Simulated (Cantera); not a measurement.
**Adiabatic ignition**

An adiabatic, constant-volume homogeneous reactor starts with 10.6 % C₂H₄, 18.7 % O₂, 70.6 % N₂, equivalence ratio 1.7, at 1398 K and 11.0 bar.

Cantera simulation using GRI-Mech 3.0 (53 species, 325 reactions); the numbers are that mechanism's predictions, not measurements. GRI-Mech 3.0 was tuned for natural gas; its chemistry of ethylene as a main component is partial and can be far from experiment. Above 3000 K some thermodynamic fits are extrapolated.

```json
[
 {"t (s)": "3.00e-6", "T (K)": "1398", "P (bar)": "11.0", "x C₂H₄": "0.106", "x O₂": "0.187", "x H₂O": "1.67e-8", "x NO": "<1e-12", "x HCN": "<1e-12", "x N₂O": "<1e-12", "x CO₂": "1.89e-12"},
 {"t (s)": "8.22e-6", "T (K)": "1398", "P (bar)": "11.0", "x C₂H₄": "0.106", "x O₂": "0.187", "x H₂O": "7.98e-7", "x NO": "<1e-12", "x HCN": "<1e-12", "x N₂O": "6.85e-12", "x CO₂": "1.90e-10"},
 {"t (s)": "2.25e-5", "T (K)": "3229", "P (bar)": "29.2", "x C₂H₄": "<1e-12", "x O₂": "0.000563", "x H₂O": "0.101", "x NO": "0.00155", "x HCN": "9.28e-7", "x N₂O": "6.42e-7", "x CO₂": "0.0279"},
 {"t (s)": "6.16e-5", "T (K)": "3222", "P (bar)": "29.1", "x C₂H₄": "<1e-12", "x O₂": "0.000527", "x H₂O": "0.100", "x NO": "0.00270", "x HCN": "1.46e-6", "x N₂O": "7.40e-7", "x CO₂": "0.0276"},
 {"t (s)": "0.000169", "T (K)": "3221", "P (bar)": "29.1", "x C₂H₄": "<1e-12", "x O₂": "0.000526", "x H₂O": "0.100", "x NO": "0.00272", "x HCN": "1.47e-6", "x N₂O": "7.43e-7", "x CO₂": "0.0276"},
 {"t (s)": "0.000462", "T (K)": "3221", "P (bar)": "29.1", "x C₂H₄": "<1e-12", "x O₂": "0.000526", "x H₂O": "0.100", "x NO": "0.00272", "x HCN": "1.47e-6", "x N₂O": "7.43e-7", "x CO₂": "0.0276"},
 {"t (s)": "0.00127", "T (K)": "3221", "P (bar)": "29.1", "x C₂H₄": "<1e-12", "x O₂": "0.000526", "x H₂O": "0.100", "x NO": "0.00272", "x HCN": "1.47e-6", "x N₂O": "7.43e-7", "x CO₂": "0.0276"},
 {"t (s)": "0.00346", "T (K)": "3221", "P (bar)": "29.1", "x C₂H₄": "<1e-12", "x O₂": "0.000526", "x H₂O": "0.100", "x NO": "0.00272", "x HCN": "1.47e-6", "x N₂O": "7.43e-7", "x CO₂": "0.0276"},
 {"t (s)": "0.00949", "T (K)": "3221", "P (bar)": "29.1", "x C₂H₄": "<1e-12", "x O₂": "0.000526", "x H₂O": "0.100", "x NO": "0.00272", "x HCN": "1.47e-6", "x N₂O": "7.43e-7", "x CO₂": "0.0276"},
 {"t (s)": "0.0260", "T (K)": "3221", "P (bar)": "29.1", "x C₂H₄": "<1e-12", "x O₂": "0.000526", "x H₂O": "0.100", "x NO": "0.00272", "x HCN": "1.47e-6", "x N₂O": "7.43e-7", "x CO₂": "0.0276"},
 {"t (s)": "0.0711", "T (K)": "3221", "P (bar)": "29.1", "x C₂H₄": "<1e-12", "x O₂": "0.000526", "x H₂O": "0.100", "x NO": "0.00272", "x HCN": "1.47e-6", "x N₂O": "7.43e-7", "x CO₂": "0.0276"},
 {"t (s)": "0.195", "T (K)": "3221", "P (bar)": "29.1", "x C₂H₄": "<1e-12", "x O₂": "0.000526", "x H₂O": "0.100", "x NO": "0.00272", "x HCN": "1.47e-6", "x N₂O": "7.43e-7", "x CO₂": "0.0276"},
 {"t (s)": "0.533", "T (K)": "3221", "P (bar)": "29.1", "x C₂H₄": "<1e-12", "x O₂": "0.000526", "x H₂O": "0.100", "x NO": "0.00272", "x HCN": "1.47e-6", "x N₂O": "7.43e-7", "x CO₂": "0.0276"},
 {"t (s)": "1.46", "T (K)": "3221", "P (bar)": "29.1", "x C₂H₄": "<1e-12", "x O₂": "0.000526", "x H₂O": "0.100", "x NO": "0.00272", "x HCN": "1.47e-6", "x N₂O": "7.43e-7", "x CO₂": "0.0276"},
 {"t (s)": "4.00", "T (K)": "3221", "P (bar)": "29.1", "x C₂H₄": "<1e-12", "x O₂": "0.000526", "x H₂O": "0.100", "x NO": "0.00272", "x HCN": "1.47e-6", "x N₂O": "7.43e-7", "x CO₂": "0.0276"}
]
```
x: mole fraction; the columns are a selection and need not sum to one.

| Item | Result |
|---|---|
| time of steepest temperature rise | 15.5 µs |
| temperature at 4.00 s | 3221 K |
| equilibrium temperature | 3221 K |
| x(C₂H₄) at 4.00 s | <1e-12 (gas-phase equilibrium <1e-12) |
| x(O₂) at 4.00 s | 0.000526 (gas-phase equilibrium 0.000526) |
| x(H₂O) at 4.00 s | 0.100 (gas-phase equilibrium 0.100) |
